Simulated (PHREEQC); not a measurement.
PHREEQC input (ion-association model, phreeqc.dat):

```
SOLUTION 1
  temp 25
  units mmol/kgw
  pH 7 charge
  B 2
  F 8
  Cu(2) 1
  S(6) 4.755
  Na 9.4
  C(4) 1 CO2(g) -1
END
```

Output (species under 1e-08 mol/kgw left out):

```
Initial solution 1.

-----------------------------Solution composition------------------------------

	Elements           Molality       Moles

	B                 2.000e-03   2.000e-03
	C(4)              3.391e-03   3.391e-03  Equilibrium with CO2(g)
	Cu(2)             1.000e-03   1.000e-03
	F                 8.000e-03   8.000e-03
	Na                9.400e-03   9.400e-03
	S(6)              4.755e-03   4.755e-03

----------------------------Description of solution----------------------------

                                       pH  =   3.087      Charge balance
                                       pe  =   4.000
    Specific Conductance (µS/cm,  25°C)  = 1456
                        Density (g/cm³)  =   0.99794
                               Volume (L)  =   1.00319
                        Activity of water  =   1.000
                 Ionic strength (mol/kgw)  =   1.662e-02
                       Mass of water (kg)  =   1.000e+00
                 Total alkalinity (eq/kg)  =  -6.110e-03
                       Total CO2 (mol/kg)  =   3.391e-03
                       Temperature (°C)  =  25.00
                  Electrical balance (eq)  =   6.072e-17
 Percent error, 100*(Cat-|An|)/(Cat+|An|)  =   0.00
                               Iterations  =   8
                                  Total H  = 1.110187e+02
                                  Total O  = 5.553510e+01

----------------------------Distribution of species----------------------------

                                               Log       Log       Log    mole V
   Species          Molality    Activity  Molality  Activity     Gamma  cm³/mol

   H+              9.137e-04   8.189e-04    -3.039    -3.087    -0.048      0.00
   H2O             5.551e+01   9.996e-01     1.744    -0.000     0.000     18.07
B             2.000e-03
   H3BO3           9.097e-04   9.131e-04    -3.041    -3.039     0.002     39.23
   BF4-            8.382e-04   7.373e-04    -3.077    -3.132    -0.056     (0)
   BF3OH-          1.507e-04   1.326e-04    -3.822    -3.877    -0.056     (0)
   BF2(OH)2-       1.007e-04   8.859e-05    -3.997    -4.053    -0.056     (0)
   BF(OH)3-        6.886e-07   6.057e-07    -6.162    -6.218    -0.056     (0)
C(4)          3.391e-03
   CO2             3.388e-03   3.401e-03    -2.470    -2.468     0.002     34.43
   HCO3-           2.088e-06   1.846e-06    -5.680    -5.734    -0.054     24.81
   CuHCO3+         4.847e-07   4.264e-07    -6.315    -6.370    -0.056     (0)
   (CO2)2          2.115e-07   2.123e-07    -6.675    -6.673     0.002     68.87
Cu(2)         1.000e-03
   Cu+2            7.468e-04   4.608e-04    -3.127    -3.337    -0.210    -26.33
   CuSO4           2.369e-04   2.378e-04    -3.626    -3.624     0.002     13.09
   CuF+            1.588e-05   1.397e-05    -4.799    -4.855    -0.056     (0)
   CuHCO3+         4.847e-07   4.264e-07    -6.315    -6.370    -0.056     (0)
F             8.000e-03
   HF              2.038e-03   2.046e-03    -2.691    -2.689     0.002     12.50
   F-              1.901e-03   1.666e-03    -2.721    -2.778    -0.057     -1.22
   BF4-            8.382e-04   7.373e-04    -3.077    -3.132    -0.056     (0)
   BF3OH-          1.507e-04   1.326e-04    -3.822    -3.877    -0.056     (0)
   BF2(OH)2-       1.007e-04   8.859e-05    -3.997    -4.053    -0.056     (0)
   CuF+            1.588e-05   1.397e-05    -4.799    -4.855    -0.056     (0)
   HF2-            1.487e-05   1.308e-05    -4.828    -4.883    -0.056     22.15
   NaF             7.810e-06   7.840e-06    -5.107    -5.106     0.002      7.26
   BF(OH)3-        6.886e-07   6.057e-07    -6.162    -6.218    -0.056     (0)
Na            9.400e-03
   Na+             9.275e-03   8.177e-03    -2.033    -2.087    -0.055     -1.34
   NaSO4-          1.172e-04   1.036e-04    -3.931    -3.985    -0.054     14.58
   NaF             7.810e-06   7.840e-06    -5.107    -5.106     0.002      7.26
S(6)          4.755e-03
   SO4-2           4.172e-03   2.527e-03    -2.380    -2.597    -0.218     14.88
   CuSO4           2.369e-04   2.378e-04    -3.626    -3.624     0.002     13.09
   HSO4-           2.288e-04   2.012e-04    -3.641    -3.696    -0.056     40.37
   NaSO4-          1.172e-04   1.036e-04    -3.931    -3.985    -0.054     14.58

------------------------------Saturation indices-------------------------------

  Phase               SI** log IAP   log K(298 K,   1 atm)

  CO2(g)           -1.00     -2.47   -1.47  CO2	 Pressure   0.1 atm, phi 0.999
  H2(g)           -14.22    -17.32   -3.10  H2
  H2O(g)           -1.50     -0.00    1.50  H2O
  O2(g)           -54.84    -57.73   -2.89  O2

**For a gas, SI = log10(fugacity). Fugacity = pressure * phi / 1 atm.
  For ideal gases, phi = 1.
```

Precipitation was switched off in this run. Real BF4- forms and hydrolyses slowly; the run takes it at equilibrium. Rows of some solids may be left out of the saturation table. The pe isn't typed and stays at its default of 4, so the indices of metals, sulfur and redox gases mean little. The printed conductance leaves out ions that have no diffusion coefficient in the database.
